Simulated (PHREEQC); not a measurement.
PHREEQC input (Pitzer model, pitzer.dat):

```
SOLUTION 1
  temp 25
  units mol/kgw
  pH 7 charge
  S(6) 0.015
  K 0.03
END
```

Output (species under 1e-10 mol/kgw left out):

```
Initial solution 1.

-----------------------------Solution composition------------------------------

	Elements           Molality       Moles

	K                 3.000e-02   3.000e-02
	S(6)              1.500e-02   1.500e-02

----------------------------Description of solution----------------------------

                                       pH  =   7.115      Charge balance
                                       pe  =   4.000
    Specific Conductance (µS/cm,  25°C)  = 3780
                        Density (g/cm³)  =   0.99915
                               Volume (L)  =   1.00347
                        Activity of water  =   0.999
                 Ionic strength (mol/kgw)  =   4.500e-02
                       Mass of water (kg)  =   1.000e+00
                 Total alkalinity (eq/kg)  =   5.903e-18
                       Temperature (°C)  =  25.00
                  Electrical balance (eq)  =  -2.300e-13
 Percent error, 100*(Cat-|An|)/(Cat+|An|)  =  -0.00
                               Iterations  =   6
                         Gamma iterations  =   3
                      Osmotic coefficient  =   0.87815
                         Density of water  =   0.99704
                                  Total H  = 1.110124e+02
                                  Total O  = 5.556622e+01

----------------------------Distribution of species----------------------------

                                                    MacInnes  MacInnes
                                MacInnes       Log       Log       Log    mole V
   Species          Molality    Activity  Molality  Activity     Gamma  cm³/mol

   OH-             1.589e-07   1.317e-07    -6.799    -6.880    -0.082     -3.89
   H+              9.726e-08   7.679e-08    -7.012    -7.115    -0.103      0.00
   H2O             5.551e+01   9.993e-01     1.744    -0.000     0.000     18.07
K             3.000e-02
   K+              3.000e-02   2.409e-02    -1.523    -1.618    -0.095      9.16
S(6)          1.500e-02
   SO4-2           1.500e-02   6.888e-03    -1.824    -2.162    -0.338     15.30
   HSO4-           6.166e-08   5.039e-08    -7.210    -7.298    -0.088     40.44

------------------------------Saturation indices-------------------------------

  Phase               SI** log IAP   log K(298 K,   1 atm)

  Arcanite         -3.52     -5.40   -1.88  K2SO4
  H2O(g)           -1.50     -0.00    1.50  H2O
  Misenite        -59.96    -70.77  -10.81  K8H6(SO4)7

**For a gas, SI = log10(fugacity). Fugacity = pressure * phi / 1 atm.
  For ideal gases, phi = 1.
```

Precipitation was switched off in this run. Species that the database lacks are ignored. Rows of some solids may be left out of the saturation table. The pe isn't typed and stays at its default of 4, so the indices of metals, sulfur and redox gases mean little.
